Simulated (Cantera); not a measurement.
What does this Cantera script print?

```python
import numpy as np
import cantera as ct

gas_names = [...]  # 151 gases of nasa_gas.yaml made of C, H, N, O, Si
cond_names = """
    C(gr) C6H6(L) C7H8(L) C8H18(L),n-octa H2O(s) H2O(L) Si(cr) Si(L) SiC(b) SiO2(Lqz) SiO2(hqz) SiO2(L)
    Si2N2O(s) Si3N4(a)
""".split()


# ... load() reads the species with a 1 bar reference pressure and builds the phases ...
atoms = {
    'HMDSO': {'Si': 2, 'C': 6, 'H': 18, 'O': 1},
    'O3': {'O': 3},
    'N2': {'N': 2},
}
top_T = {'C(gr)': 4500, 'SiC(b)': 3050, 'Si2N2O(s)': 2100, 'Si3N4(a)': 2400}  # K; cautious upper limits of use, not melting points


# ... equilibrate(T, P, feed) seeds the gas with the atoms and calls Mixture.equilibrate('TP', solver="vcs", rtol=1e-11, max_steps=5000) ...
results = []
P = 133.322  # Pa
for T in [1050, 1125, 1200, 1275, 1350, 1425, 1500, 1575, 1650, 1725, 1800]:
    for m in [0.63, 0.76, 0.91, 1.1, 1.3, 1.6, 1.9, 2.3, 2.8, 3.4]:
        feed = {'HMDSO': 1, 'O3': m, 'N2': 180}  # mol
        mix = equilibrate(T, P, feed)
        results.append((T, P, feed, dict(zip(mix.species_names, mix.species_moles))))

for T, P, feed, n in results:
    print(f"{T:7g} {feed['O3']:10.4g}  " + (" + ".join(c for c in cond_names if n.get(c, 0) > 1e-12) or "gas only"))
```

Output:

```
   1050       0.63  C(gr) + Si2N2O(s)
   1050       0.76  C(gr) + Si2N2O(s)
   1050       0.91  C(gr) + Si2N2O(s)
   1050        1.1  C(gr) + Si2N2O(s)
   1050        1.3  C(gr) + Si2N2O(s)
   1050        1.6  C(gr) + Si2N2O(s)
   1050        1.9  C(gr) + Si2N2O(s)
   1050        2.3  SiO2(hqz) + Si2N2O(s)
   1050        2.8  SiO2(hqz) + Si2N2O(s)
   1050        3.4  SiO2(hqz)
   1125       0.63  C(gr) + Si2N2O(s)
   1125       0.76  C(gr) + Si2N2O(s)
   1125       0.91  C(gr) + Si2N2O(s)
   1125        1.1  C(gr) + Si2N2O(s)
   1125        1.3  C(gr) + Si2N2O(s)
   1125        1.6  C(gr) + Si2N2O(s)
   1125        1.9  C(gr) + Si2N2O(s)
   1125        2.3  SiO2(hqz) + Si2N2O(s)
   1125        2.8  SiO2(hqz) + Si2N2O(s)
   1125        3.4  SiO2(hqz)
   1200       0.63  C(gr) + Si2N2O(s)
   1200       0.76  C(gr) + Si2N2O(s)
   1200       0.91  C(gr) + Si2N2O(s)
   1200        1.1  C(gr) + Si2N2O(s)
   1200        1.3  C(gr) + Si2N2O(s)
   1200        1.6  C(gr) + Si2N2O(s)
   1200        1.9  C(gr) + Si2N2O(s)
   1200        2.3  SiO2(hqz) + Si2N2O(s)
   1200        2.8  SiO2(hqz) + Si2N2O(s)
   1200        3.4  SiO2(hqz)
   1275       0.63  C(gr) + Si2N2O(s)
   1275       0.76  C(gr) + Si2N2O(s)
   1275       0.91  C(gr) + Si2N2O(s)
   1275        1.1  C(gr) + Si2N2O(s)
   1275        1.3  C(gr) + Si2N2O(s)
   1275        1.6  C(gr) + Si2N2O(s)
   1275        1.9  C(gr) + Si2N2O(s)
   1275        2.3  SiO2(hqz) + Si2N2O(s)
   1275        2.8  SiO2(hqz) + Si2N2O(s)
   1275        3.4  SiO2(hqz)
   1350       0.63  C(gr) + Si2N2O(s)
   1350       0.76  C(gr) + Si2N2O(s)
   1350       0.91  C(gr) + Si2N2O(s)
   1350        1.1  C(gr) + Si2N2O(s)
   1350        1.3  C(gr) + Si2N2O(s)
   1350        1.6  C(gr) + Si2N2O(s)
   1350        1.9  C(gr) + Si2N2O(s)
   1350        2.3  SiO2(hqz) + Si2N2O(s)
   1350        2.8  SiO2(hqz) + Si2N2O(s)
   1350        3.4  SiO2(hqz)
   1425       0.63  C(gr) + SiC(b)
   1425       0.76  C(gr) + SiC(b)
   1425       0.91  C(gr) + SiC(b)
   1425        1.1  SiC(b) + Si2N2O(s)
   1425        1.3  SiC(b) + Si2N2O(s)
   1425        1.6  SiC(b) + Si2N2O(s)
   1425        1.9  SiC(b) + Si2N2O(s)
   1425        2.3  SiO2(hqz) + Si2N2O(s)
   1425        2.8  SiO2(hqz) + Si2N2O(s)
   1425        3.4  SiO2(hqz)
   1500       0.63  C(gr) + SiC(b)
   1500       0.76  C(gr) + SiC(b)
   1500       0.91  C(gr) + SiC(b)
   1500        1.1  SiC(b) + Si2N2O(s)
   1500        1.3  SiC(b) + Si2N2O(s)
   1500        1.6  SiC(b) + Si2N2O(s)
   1500        1.9  SiC(b) + Si2N2O(s)
   1500        2.3  Si2N2O(s)
   1500        2.8  SiO2(hqz)
   1500        3.4  SiO2(hqz)
   1575       0.63  C(gr) + SiC(b)
   1575       0.76  C(gr) + SiC(b)
   1575       0.91  C(gr) + SiC(b)
   1575        1.1  SiC(b)
   1575        1.3  SiC(b)
   1575        1.6  SiC(b)
   1575        1.9  SiC(b) + Si2N2O(s)
   1575        2.3  Si2N2O(s)
   1575        2.8  SiO2(hqz)
   1575        3.4  SiO2(hqz)
   1650       0.63  C(gr) + SiC(b)
   1650       0.76  C(gr) + SiC(b)
   1650       0.91  C(gr) + SiC(b)
   1650        1.1  SiC(b)
   1650        1.3  SiC(b)
   1650        1.6  SiC(b)
   1650        1.9  SiC(b)
   1650        2.3  SiC(b)
   1650        2.8  SiO2(hqz)
   1650        3.4  SiO2(hqz)
   1725       0.63  C(gr) + SiC(b)
   1725       0.76  C(gr) + SiC(b)
   1725       0.91  C(gr) + SiC(b)
   1725        1.1  SiC(b)
   1725        1.3  SiC(b)
   1725        1.6  SiC(b)
   1725        1.9  SiC(b)
   1725        2.3  SiC(b)
   1725        2.8  SiO2(L)
   1725        3.4  SiO2(L)
   1800       0.63  C(gr) + SiC(b)
   1800       0.76  C(gr) + SiC(b)
   1800       0.91  C(gr) + SiC(b)
   1800        1.1  SiC(b)
   1800        1.3  SiC(b)
   1800        1.6  SiC(b)
   1800        1.9  SiC(b)
   1800        2.3  gas only
   1800        2.8  gas only
   1800        3.4  SiO2(L)
```

These are equilibrium values from Cantera (NASA tables, ideal gas, pure condensed phases), not measurements of a reactor. The feed counts by its element totals alone. N2 is the only nitrogen source here; it is nearly inert below about 1500 K, so the nitride shown seldom forms there in practice. Mutual solubility and eutectic melting of coexisting phases are not modelled. The tables hold silica as quartz up to 1696 K and as liquid above; real silica turns to tridymite and cristobalite and melts near 1996 K.
